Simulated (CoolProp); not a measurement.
A single-stage vapour-compression cycle with the fluid: evaporating at 214.15 K (dew point), condensing at 264.15 K (bubble point), superheat 10 K, subcooling 2 K, compressor efficiency 0.7, no pressure losses. The same conditions are run with several fluids, on thermodynamics alone (safety and materials aside).

Values from CoolProp's reference Helmholtz-energy equation of state of each fluid (fluoroethane (R161): Wu 2012; ethane: Bücker 2006; R410A: Lemmon 2003; R143a: Lemmon and Jacobsen 2000; R1234yf: Lemmon 2022; CH2F2 (R32): Tillner-Roth 1997). Blends and air are pseudo-pure fits.

| fluid | cooling COP | pressure ratio | discharge temperature (K) | refrigerating effect (kJ/kg) | volumetric capacity (kJ/m³) |
|---|---|---|---|---|---|
| fluoroethane (R161) | 2.47 | 9.51 | 349.1 | 362 | 319 |
| ethane | 2.24 | 4.84 | 324.0 | 325 | 2230 |
| R410A | 2.41 | 8.80 | 344.8 | 219 | 594 |
| R143a | 2.43 | 8.28 | 313.7 | 177 | 460 |
| R1234yf | 2.45 | 10.3 | 300.1 | 145 | 201 |
| CH2F2 (R32) | 2.36 | 8.79 | 388.2 | 320 | 629 |
